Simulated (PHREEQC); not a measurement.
## Hard or scaling water: speciation

Consider water at 25 °C with 140 mmol/kgw SrCl2, 16 mmol/kgw Na2SO4 and 0.12 mmol/kgw MgSO4. Closed to the air; pH follows from the charge balance.

Model: ion-association model, phreeqc.dat, run in PHREEQC.

Each row changes one thing in this solution. No solid was allowed to form.

```csv
case,pH,ionic strength (mol/kgw),SrSO4 (mol/kgw),SO4-2 (mol/kgw),Mg+2 (mol/kgw),MgSO4 (mol/kgw),SI of Celestite (SrSO4)
as made,6.96,0.432,0.00908,0.00679,0.000110,1.02e-5,+2.37
Na2SO4 left out,6.92,[?],7.11e-5,4.88e-5,0.000120,8.18e-8,+0.26
0.049 mol/kgw HCl added,[?],[?],0.00628,0.00498,0.000113,7.21e-6,+2.21
Na2SO4 replaced by NaNO3 at the same molality,6.92,0.436,6.98e-5,4.92e-5,0.000120,8.06e-8,+0.26
temperature from 25 to 80 °C,6.33,[?],0.0100,0.00585,0.000100,1.99e-5,+2.52
Na2SO4 from 0.016 to 0.0176 mol/kgw,6.96,0.433,0.00993,0.00749,[?],1.12e-5,+2.41
```

Task: Some entries are withheld; supply them.

Result: 
- Na2SO4 left out, ionic strength (mol/kgw): 0.420
- 0.049 mol/kgw HCl added, pH: 1.47
- 0.049 mol/kgw HCl added, ionic strength (mol/kgw): 0.483
- temperature from 25 to 80 °C, ionic strength (mol/kgw): 0.428
- Na2SO4 from 0.016 to 0.0176 mol/kgw, Mg+2 (mol/kgw): 0.000109

Complexes and solids missing from the database can't appear. Some of these states are supersaturated (in Celestite, for instance). At this temperature some constants are extrapolated from 25 °C, and those without enthalpy data are left unchanged.
